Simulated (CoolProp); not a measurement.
A single-stage vapour-compression cycle with the fluid: evaporating at 259.15 K (dew point), condensing at 284.15 K (bubble point), superheat 0 K, subcooling 0 K, compressor efficiency 0.6, no pressure losses. The same conditions are run with several fluids, on thermodynamics alone (safety and materials aside).

Computed with CoolProp (reference Helmholtz-energy equation of state of each fluid (R227EA: Lemmon 2016; R1336mzz(E): Akasaka 2023; ethane: Bücker 2006; CHF3 (R23): Penoncello 2003; C3F8 (R218): Lemmon 2006; R13: Platzer 1990)). The equations of Platzer and Polt are older, rougher fits.

Problem. Rank R227EA, R1336mzz(E), ethane, CHF3 (R23), C3F8 (R218), R13 by cooling COP, highest first.

Solution. R1336mzz(E) (5.55), R227EA (5.39), C3F8 (R218) (5.03), ethane (4.60), CHF3 (R23) (4.47), R13 (4.43)

| fluid | pressure ratio | discharge temperature (K) | refrigerating effect (kJ/kg) | volumetric capacity (kJ/m³) |
|---|---|---|---|---|
| R227EA | 2.58 | 287.6 | 103 | 960 |
| R1336mzz(E) | 3.02 | 291.7 | 134 | 397 |
| ethane | 1.84 | 304.1 | 261 | 8040 |
| CHF3 (R23) | 1.99 | 306.5 | 120 | 8860 |
| C3F8 (R218) | 2.28 | 284.2 | 69.4 | 1720 |
| R13 | 1.90 | 298.4 | 73.8 | 6440 |

The compression ends wet for: C3F8 (R218).
